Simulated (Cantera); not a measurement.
A closed system holds: 1 mol SiO2, 0.51 mol C, 3.3 mol H2.

Equilibrium computed with Cantera from the NASA thermochemical tables; the gas is ideal and each condensed phase is pure. Candidate condensed phases: C, C6H6, C7H8, C8H18, H2O, Si, SiC, SiO2; 123 gas species. Mutual solubility and eutectic melting of coexisting phases are not modelled. The tables hold silica as quartz up to 1696 K and as liquid above; real silica turns to tridymite and cristobalite and melts near 1996 K. Rates play no part.

Stable condensed phases, one row left out:

```
T in K \ P in Pa
              10      36     130     460    1700    6000   22000   77000  280000 1000000
   2473        A       A       A       A       A       A       A       B       B       B
   2373        A       A       A       A       A       A       A       B       B       B
   2273        A       A       A       A       A       A       B       B       B       B
   2073        A       A       A       A       B       B       B       B       B       C
   1973        A       A       A       B       B       B       B       B       C       C
   1873        A       B       B       B       B       B       B       C       C       C
   1773        B       B       B       B       B       B       C       C       C       D
   1673        B       B       B       B       B       C       C       C       C       D
   1573        B       B       B       B       C       C       C       D       D       D
   1473        B       B       C       C       C       C       D       D       D       D
   1373        B       C       C       C       C       D       D       D       D       D
```

A: gas only; B: SiO2; C: SiC + SiO2; D: C + SiC + SiO2.

Problem. Give the row for 2173 K.

Solution. 10: gas only; 36: gas only; 130: gas only; 460: gas only; 1700: gas only; 6000: SiO2; 22000: SiO2; 77000: SiO2; 280000: SiO2; 1000000: SiO2.
